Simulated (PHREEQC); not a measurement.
PHREEQC input (ion-association model, phreeqc.dat):

```
SOLUTION 1
  temp 20
  units mmol/kgw
  pH 7 charge
  C(4) 23
  Na 23
END
```

Output (species under 1e-12 mol/kgw left out):

```
Initial solution 1.

-----------------------------Solution composition------------------------------

	Elements           Molality       Moles

	C(4)              2.300e-02   2.300e-02
	Na                2.300e-02   2.300e-02

----------------------------Description of solution----------------------------

                                       pH  =   8.218      Charge balance
                                       pe  =   4.000
    Specific Conductance (µS/cm,  20°C)  = 1729
                        Density (g/cm³)  =   0.99961
                               Volume (L)  =   1.00232
                        Activity of water  =   0.999
                 Ionic strength (mol/kgw)  =   2.297e-02
                       Mass of water (kg)  =   1.000e+00
                 Total alkalinity (eq/kg)  =   2.300e-02
                       Total CO2 (mol/kg)  =   2.300e-02
                       Temperature (°C)  =  20.00
                  Electrical balance (eq)  =  -1.061e-10
 Percent error, 100*(Cat-|An|)/(Cat+|An|)  =  -0.00
                               Iterations  =   6
                                  Total H  = 1.110349e+02
                                  Total O  = 5.557494e+01

----------------------------Distribution of species----------------------------

                                               Log       Log       Log    mole V
   Species          Molality    Activity  Molality  Activity     Gamma  cm³/mol

   OH-             1.314e-06   1.131e-06    -5.881    -5.947    -0.065     -4.20
   H+              6.833e-09   6.048e-09    -8.165    -8.218    -0.053      0.00
   H2O             5.551e+01   9.992e-01     1.744    -0.000     0.000     18.05
C(4)          2.300e-02
   HCO3-           2.222e-02   1.933e-02    -1.653    -1.714    -0.060     24.44
   CO2             2.804e-04   2.819e-04    -3.552    -3.550     0.002     34.19
   CO3-2           2.349e-04   1.346e-04    -3.629    -3.871    -0.242     -5.29
   NaHCO3          2.195e-04   2.206e-04    -3.659    -3.656     0.002      1.80
   NaCO3-          4.423e-05   3.825e-05    -4.354    -4.417    -0.063     -1.33
   (CO2)2          1.225e-09   1.231e-09    -8.912    -8.910     0.002     68.37
Na            2.300e-02
   Na+             2.274e-02   1.972e-02    -1.643    -1.705    -0.062     -1.59
   NaHCO3          2.195e-04   2.206e-04    -3.659    -3.656     0.002      1.80
   NaCO3-          4.423e-05   3.825e-05    -4.354    -4.417    -0.063     -1.33

------------------------------Saturation indices-------------------------------

  Phase               SI** log IAP   log K(293 K,   1 atm)

  CO2(g)           -2.14     -3.55   -1.41  CO2
  H2(g)           -24.48    -27.56   -3.09  H2
  H2O(g)           -1.63     -0.00    1.63  H2O
  O2(g)           -36.04    -38.89   -2.85  O2

**For a gas, SI = log10(fugacity). Fugacity = pressure * phi / 1 atm.
  For ideal gases, phi = 1.
```

No solid was allowed to form. Rows of some solids may be left out of the saturation table. The pe isn't typed and stays at its default of 4, so the indices of metals, sulfur and redox gases mean little.
